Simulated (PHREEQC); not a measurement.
Make-up at 78 °C: 7.2 mmol/kgw Cd(NO3)2, 110 mmol/kgw HF and 0.19 mmol/kgw NaNO3. It is in equilibrium with CO2 at log p = -1 (atm). Otherwise closed; pH follows from the charge balance.

Model: ion-association model, wateq4f.dat, run in PHREEQC.

Q: Give the saturation index SI = log(IAP/K) of CdF2 (CdF2), Otavite (CdCO3), before anything precipitates. Which could form?

A: CdF2 -3.24; Otavite -5.24. All of them are undersaturated. (pH 2.23.)

wateq4f.dat counts part of the HF as a dimer, H2F2, which phreeqc.dat doesn't know; its constant is uncertain. At this temperature some constants are extrapolated from 25 °C, and those without enthalpy data are left unchanged.
